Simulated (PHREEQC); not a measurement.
Part of a PHREEQC output (ion-association model, wateq4f.dat) (species under 1e-09 mol/kgw left out):

```
Initial solution 1.

-----------------------------Solution composition------------------------------

	Elements           Molality       Moles

	B                 4.000e-04   4.000e-04
	K                 3.000e-03   3.000e-03

----------------------------Description of solution----------------------------

                                       pH  =  10.202      Charge balance
                                       pe  =   4.000
                        Activity of water  =   1.000
                 Ionic strength (mol/kgw)  =   3.000e-03
                       Mass of water (kg)  =   1.000e+00
                 Total alkalinity (eq/kg)  =   3.000e-03
                       Temperature (°C)  =  70.00
                  Electrical balance (eq)  =  -7.180e-15
 Percent error, 100*(Cat-|An|)/(Cat+|An|)  =  -0.00
                               Iterations  =   7
                                  Total H  = 1.110159e+02
                                  Total O  = 5.551004e+01

----------------------------Distribution of species----------------------------

                                               Log       Log       Log    mole V
   Species          Molality    Activity  Molality  Activity     Gamma  cm³/mol

   OH-             2.619e-03   2.451e-03    -2.582    -2.611    -0.029     (0)
   H2O             5.551e+01   9.999e-01     1.744    -0.000     0.000     18.43
B             4.000e-04
   H2BO3-          3.809e-04   3.562e-04    -3.419    -3.448    -0.029     (0)
   H3BO3           1.905e-05   1.906e-05    -4.720    -4.720     0.000     (0)
K             3.000e-03
   K+              3.000e-03   2.808e-03    -2.523    -2.552    -0.029     (0)

------------------------------Saturation indices-------------------------------

  Phase               SI** log IAP   log K(343 K,   1 atm)

  H2(g)           -28.40    -31.72   -3.32  H2
  H2O(g)           -0.50     -0.00    0.50  H2O
  O2(g)           -13.23    -16.32   -3.09  O2

**For a gas, SI = log10(fugacity). Fugacity = pressure * phi / 1 atm.
  For ideal gases, phi = 1.
```

Problem. What share of the B does its main species hold, and what mean charge does dissolved B carry?

Solution. H2BO3- holds 95 % of the B; over all its species the charge per B is -0.95.

This is a speciation only: nothing precipitates in the calculation. At this temperature some constants are extrapolated from 25 °C, and those without enthalpy data are left unchanged. Rows of some solids may be left out of the saturation table. The pe isn't typed and stays at its default of 4, so the indices of metals, sulfur and redox gases mean little. Solids whose constants lack an enthalpy keep their 25 °C log K in the table.
